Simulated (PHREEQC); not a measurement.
PHREEQC input (ion-association model, wateq4f.dat):

```
SOLUTION 1
  temp 45
  units mol/kgw
  pH 7 charge
  S(6) 0.032
  Ni 0.032
  Cl 0.0098
  Cu(2) 0.0049
END
```

Output:

```
Initial solution 1.

-----------------------------Solution composition------------------------------

	Elements           Molality       Moles

	Cl                9.800e-03   9.800e-03
	Cu(2)             4.900e-03   4.900e-03
	Ni                3.200e-02   3.200e-02
	S(6)              3.200e-02   3.200e-02

----------------------------Description of solution----------------------------

                                       pH  =   5.014      Charge balance
                                       pe  =   4.000
                        Activity of water  =   0.999
                 Ionic strength (mol/kgw)  =   8.790e-02
                       Mass of water (kg)  =   1.000e+00
                 Total alkalinity (eq/kg)  =   4.121e-13
                       Temperature (°C)  =  45.00
                  Electrical balance (eq)  =  -5.105e-12
 Percent error, 100*(Cat-|An|)/(Cat+|An|)  =  -0.00
                               Iterations  =   8
                                  Total H  = 1.110125e+02
                                  Total O  = 5.563424e+01

----------------------------Distribution of species----------------------------

                                               Log       Log       Log    mole V
   Species          Molality    Activity  Molality  Activity     Gamma  cm³/mol

   H+              1.172e-05   9.672e-06    -4.931    -5.014    -0.083      0.00
   OH-             5.308e-09   4.057e-09    -8.275    -8.392    -0.117     (0)
   H2O             5.551e+01   9.989e-01     1.744    -0.000     0.000     18.19
Cl            9.800e-03
   Cl-             9.540e-03   7.314e-03    -2.020    -2.136    -0.115     (0)
   NiCl+           1.765e-04   1.379e-04    -3.753    -3.860    -0.107     (0)
   CuCl+           7.551e-05   5.827e-05    -4.122    -4.235    -0.113     (0)
   NiCl2           3.589e-06   3.662e-06    -5.445    -5.436     0.009     (0)
   CuCl2           2.747e-07   2.803e-07    -6.561    -6.552     0.009     (0)
   CuCl3-          1.314e-11   1.014e-11   -10.881   -10.994    -0.113     (0)
   CuCl4-2         1.511e-15   5.736e-16   -14.821   -15.241    -0.421     (0)
Cu(2)         4.900e-03
   Cu+2            2.933e-03   1.182e-03    -2.533    -2.927    -0.395     (0)
   CuSO4           1.867e-03   1.905e-03    -2.729    -2.720     0.009     (0)
   CuCl+           7.551e-05   5.827e-05    -4.122    -4.235    -0.113     (0)
   Cu2(OH)2+2      1.124e-05   4.193e-06    -4.949    -5.377    -0.428     (0)
   CuOH+           1.582e-06   1.221e-06    -5.801    -5.913    -0.113     (0)
   CuCl2           2.747e-07   2.803e-07    -6.561    -6.552     0.009     (0)
   Cu(OH)2         2.582e-07   2.634e-07    -6.588    -6.579     0.009     (0)
   CuCl3-          1.314e-11   1.014e-11   -10.881   -10.994    -0.113     (0)
   Cu(OH)3-        2.098e-15   1.639e-15   -14.678   -14.785    -0.107     (0)
   CuCl4-2         1.511e-15   5.736e-16   -14.821   -15.241    -0.421     (0)
   Cu(OH)4-2       9.056e-23   3.378e-23   -22.043   -22.471    -0.428     (0)
H(0)          1.077e-21
   H2              5.385e-22   5.496e-22   -21.269   -21.260     0.009     (0)
Ni            3.200e-02
   Ni+2            2.012e-02   7.507e-03    -1.696    -2.125    -0.428     (0)
   NiSO4           1.169e-02   1.192e-02    -1.932    -1.924     0.009     (0)
   NiCl+           1.765e-04   1.379e-04    -3.753    -3.860    -0.107     (0)
   Ni(SO4)2-2      1.013e-05   3.779e-06    -4.994    -5.423    -0.428     (0)
   NiCl2           3.589e-06   3.662e-06    -5.445    -5.436     0.009     (0)
   NiOH+           5.114e-07   3.997e-07    -6.291    -6.398    -0.107     (0)
   Ni(OH)2         7.846e-12   8.006e-12   -11.105   -11.097     0.009     (0)
   Ni(OH)3-        1.058e-17   8.268e-18   -16.976   -17.083    -0.107     (0)
O(0)          0.000e+00
   O2              0.000e+00   0.000e+00   -43.821   -43.812     0.009     (0)
S(6)          3.200e-02
   SO4-2           1.841e-02   6.933e-03    -1.735    -2.159    -0.424     (0)
   NiSO4           1.169e-02   1.192e-02    -1.932    -1.924     0.009     (0)
   CuSO4           1.867e-03   1.905e-03    -2.729    -2.720     0.009     (0)
   HSO4-           1.338e-05   1.042e-05    -4.873    -4.982    -0.109     (0)
   Ni(SO4)2-2      1.013e-05   3.779e-06    -4.994    -5.423    -0.428     (0)

------------------------------Saturation indices-------------------------------

  Phase               SI** log IAP   log K(318 K,   1 atm)

  Antlerite         0.82      9.11    8.29  Cu3(OH)4SO4
  Atacamite         0.57      7.05    6.48  Cu2(OH)3Cl
  Brochantite       0.88     16.22   15.34  Cu4(OH)6SO4
  Bunsenite        -3.44      7.90   11.35  NiO
  Chalcanthite     -2.52     -5.09   -2.57  CuSO4:5H2O
  Cu(OH)2          -0.84      7.10    7.94  Cu(OH)2
  CuOCuSO4         -7.88      2.01    9.89  CuO:CuSO4
  CuSO4            -7.26     -5.09    2.17  CuSO4
  H2(g)           -18.03    -21.26   -3.23  H2
  H2O(g)           -1.03     -0.00    1.03  H2O
  Langite           1.25     16.22   14.96  Cu4(OH)6SO4:H2O
  Melanothallite  -10.36     -7.20    3.16  CuCl2
  Morenosite       -2.06     -4.29   -2.22  NiSO4:7H2O
  Ni(OH)2          -4.30      7.90   12.20  Ni(OH)2
  Ni4(OH)6SO4     -12.57     19.43   32.00  Ni4(OH)6SO4
  O2(g)           -40.80    -43.81   -3.01  O2
  Retgersite       -2.30     -4.29   -1.99  NiSO4:6H2O
  Tenorite          0.18      7.10    6.92  CuO

**For a gas, SI = log10(fugacity). Fugacity = pressure * phi / 1 atm.
  For ideal gases, phi = 1.
```

This is a speciation only: nothing precipitates in the calculation. Saturation is exceeded, for instance for Atacamite, Tenorite (slow to form); the values hold only as long as no solid forms. Species that the database lacks are ignored. Constants without temperature data keep their 25 °C values here. Rows of some solids may be left out of the saturation table. The pe isn't typed and stays at its default of 4, so the indices of metals, sulfur and redox gases mean little. Solids whose constants lack an enthalpy keep their 25 °C log K in the table.
